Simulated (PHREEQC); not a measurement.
PHREEQC input (ion-association model, wateq4f.dat):

```
SOLUTION 1
  temp 20
  units mol/kgw
  pH 7 charge
  F 0.124
  Cs 0.098
END
```

Output:

```
Initial solution 1.

-----------------------------Solution composition------------------------------

	Elements           Molality       Moles

	Cs                9.800e-02   9.800e-02
	F                 1.240e-01   1.240e-01

----------------------------Description of solution----------------------------

                                       pH  =   3.728      Charge balance
                                       pe  =   4.000
                        Activity of water  =   0.996
                 Ionic strength (mol/kgw)  =   9.823e-02
                       Mass of water (kg)  =   1.000e+00
                 Total alkalinity (eq/kg)  =  -2.600e-02
                       Temperature (°C)  =  20.00
                  Electrical balance (eq)  =  -2.962e-16
 Percent error, 100*(Cat-|An|)/(Cat+|An|)  =  -0.00
                               Iterations  =   9
                                  Total H  = 1.110384e+02
                                  Total O  = 5.550622e+01

----------------------------Distribution of species----------------------------

                                               Log       Log       Log    mole V
   Species          Molality    Activity  Molality  Activity     Gamma  cm³/mol

   H+              2.261e-04   1.870e-04    -3.646    -3.728    -0.082      0.00
   OH-             4.731e-11   3.617e-11   -10.325   -10.442    -0.117     (0)
   H2O             5.551e+01   9.963e-01     1.744    -0.002     0.000     18.05
Cs            9.800e-02
   Cs+             9.800e-02   7.681e-02    -1.009    -1.115    -0.106     (0)
F             1.240e-01
   F-              9.210e-02   7.042e-02    -1.036    -1.152    -0.117     (0)
   HF              1.766e-02   1.807e-02    -1.753    -1.743     0.010     (0)
   HF2-            6.123e-03   4.681e-03    -2.213    -2.330    -0.117     (0)
   H2F2            9.938e-04   1.017e-03    -3.003    -2.993     0.010     (0)
H(0)          5.093e-19
   H2              2.547e-19   2.605e-19   -18.594   -18.584     0.010     (0)
O(0)          0.000e+00
   O2              0.000e+00   0.000e+00   -56.866   -56.856     0.010     (0)

------------------------------Saturation indices-------------------------------

  Phase               SI** log IAP   log K(293 K,   1 atm)

  H2(g)           -15.46    -18.58   -3.13  H2
  H2O(g)           -1.64     -0.00    1.64  H2O
  O2(g)           -54.00    -56.86   -2.85  O2

**For a gas, SI = log10(fugacity). Fugacity = pressure * phi / 1 atm.
  For ideal gases, phi = 1.
```

Precipitation was switched off in this run. Complexes and solids missing from the database can't appear. Rows of some solids may be left out of the saturation table. The pe isn't typed and stays at its default of 4, so the indices of metals, sulfur and redox gases mean little.
